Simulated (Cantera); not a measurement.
# Equilibrium for silicon carbide growth: CH3SiCl3 + C2H4 + H2

Feed: 1 mol CH3SiCl3, 0.52 mol C2H4, a varied amount of H2, equilibrated at 15000 Pa.

Cantera equilibrium calculation (NASA polynomials, part measured and part estimated; ideal gas, pure solids and liquids). Candidate condensed phases: C, C6H6, C7H8, C8H18, Si, SiC; 109 gas species. The feed counts by its element totals alone. The tables' values for SiCl3 are old estimates. Kinetics and transport are ignored.

Stable condensed phases:

```
T in K \ n(H2) in mol
         3.3 5.5 9.3  16  27  45  77 130 220 370
   2375    A   A   A   A   A   A   A   B   B   C
   2225    A   A   A   A   A   A   A   A   B   B
   2075    A   A   A   A   A   A   A   A   A   A
   1925    A   A   A   A   A   A   A   A   A   A
   1775    A   A   A   A   A   A   A   A   A   A
   1625    A   A   A   A   A   A   A   A   A   A
   1475    A   A   A   A   A   A   A   A   A   A
   1325    A   A   A   A   A   A   A   A   A   A
   1175    A   A   A   A   A   A   A   A   A   B
   1025    A   A   A   A   A   A   A   B   B   B
```

A: C + SiC; B: SiC; C: gas only.
